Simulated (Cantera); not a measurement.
**Dilute partial oxidation**

An isothermal, constant-pressure homogeneous reactor starts with C2H4 : O2 : N2 = 0.019 : 0.0041 : 1 (molar parts), equivalence ratio 14, at 1275 K and 5.00 bar.

Model: GRI-Mech 3.0 (53 species, 325 reactions), integrated in Cantera. GRI-Mech 3.0 was tuned for natural gas; its chemistry of ethylene as a main component is partial and can be far from experiment. GRI-Mech 3.0 stops at C3 and has no aromatics, soot or wall deposition, so with more carbon than oxygen in the feed, carbon stays in small species such as C2H2 where larger ones or solid carbon would form.

| t (s) | x C2H4 | x O2 | x NO | x N2O | x H2O |
|---|---|---|---|---|---|
| 1.00e-6 | 0.0186 | 0.00401 | <1e-12 | <1e-12 | <1e-12 |
| 3.05e-6 | 0.0186 | 0.00401 | <1e-12 | <1e-12 | <1e-12 |
| 9.30e-6 | 0.0186 | 0.00401 | <1e-12 | <1e-12 | 4.28e-12 |
| 2.83e-5 | 0.0186 | 0.00401 | <1e-12 | <1e-12 | 8.84e-11 |
| 8.64e-5 | 0.0186 | 0.00401 | <1e-12 | <1e-12 | 2.97e-8 |
| 0.000263 | 0.0161 | 0.00257 | 2.24e-9 | 1.37e-9 | 0.000504 |
| 0.000803 | 0.0133 | 0.000912 | 3.48e-9 | 2.93e-9 | 0.00117 |
| 0.00245 | 0.0118 | 0.000287 | 1.89e-9 | 3.51e-9 | 0.00141 |
| 0.00747 | 0.0104 | 7.50e-5 | 8.48e-10 | 3.59e-9 | 0.00148 |
| 0.0228 | 0.00875 | 1.26e-5 | 4.25e-10 | 3.23e-9 | 0.00149 |
| 0.0694 | 0.00672 | 1.05e-6 | 2.94e-10 | 2.33e-9 | 0.00149 |
| 0.212 | 0.00469 | 2.47e-8 | 2.55e-10 | 9.69e-10 | 0.00148 |
| 0.645 | 0.00321 | 8.81e-12 | 1.91e-10 | 7.63e-11 | 0.00147 |
| 1.97 | 0.00287 | <1e-12 | 8.33e-11 | <1e-12 | 0.00146 |
| 6.00 | 0.00270 | <1e-12 | 9.50e-12 | <1e-12 | 0.00142 |
x: mole fraction; the columns are a selection and need not sum to one.

Equilibrium at this temperature and pressure: C2H4 0.000582, O2 <1e-12, NO <1e-12, N2O <1e-12, H2O 9.52e-9 (gas phase only).
